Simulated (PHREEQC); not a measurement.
PHREEQC input (ion-association model, phreeqc.dat):

```
SOLUTION 1
  temp 30
  units mmol/kgw
  pH 7 charge
  S(6) 1.231
  Mn(2) 0.031
END
```

Output (species under 1e-10 mol/kgw left out):

```
Initial solution 1.

-----------------------------Solution composition------------------------------

	Elements           Molality       Moles

	Mn(2)             3.100e-05   3.100e-05
	S(6)              1.231e-03   1.231e-03

----------------------------Description of solution----------------------------

                                       pH  =   2.682      Charge balance
                                       pe  =   4.000
    Specific Conductance (µS/cm,  30°C)  = 1007
                        Density (g/cm³)  =   0.99574
                               Volume (L)  =   1.00440
                        Activity of water  =   1.000
                 Ionic strength (mol/kgw)  =   3.322e-03
                       Mass of water (kg)  =   1.000e+00
                 Total alkalinity (eq/kg)  =  -2.400e-03
                       Temperature (°C)  =  30.00
                  Electrical balance (eq)  =   3.799e-16
 Percent error, 100*(Cat-|An|)/(Cat+|An|)  =   0.00
                               Iterations  =   7
                                  Total H  = 1.110148e+02
                                  Total O  = 5.551114e+01

----------------------------Distribution of species----------------------------

                                               Log       Log       Log    mole V
   Species          Molality    Activity  Molality  Activity     Gamma  cm³/mol

   H+              2.206e-03   2.081e-03    -2.656    -2.682    -0.025      0.00
   H2O             5.551e+01   9.999e-01     1.744    -0.000     0.000     18.09
Mn(2)         3.100e-05
   Mn+2            2.761e-05   2.160e-05    -4.559    -4.666    -0.106    -20.40
   MnSO4           3.395e-06   3.397e-06    -5.469    -5.469     0.000     20.48
S(6)          1.231e-03
   SO4-2           1.034e-03   8.052e-04    -2.986    -3.094    -0.108     15.17
   HSO4-           1.940e-04   1.821e-04    -3.712    -3.740    -0.028     40.60
   MnSO4           3.395e-06   3.397e-06    -5.469    -5.469     0.000     20.48

------------------------------Saturation indices-------------------------------

  Phase               SI** log IAP   log K(303 K,   1 atm)

  H2(g)           -13.42    -16.53   -3.11  H2
  H2O(g)           -1.38     -0.00    1.38  H2O
  Hausmannite     -44.36     15.46   59.81  Mn3O4
  Manganite       -17.96      7.38   25.34  MnOOH
  O2(g)           -54.80    -57.72   -2.93  O2
  Pyrochroite     -14.50      0.70   15.20  Mn(OH)2
  Pyrolusite      -26.53     14.06   40.59  MnO2:H2O

**For a gas, SI = log10(fugacity). Fugacity = pressure * phi / 1 atm.
  For ideal gases, phi = 1.
```

Precipitation was switched off in this run. Rows of some solids may be left out of the saturation table. The pe isn't typed and stays at its default of 4, so the indices of metals, sulfur and redox gases mean little.
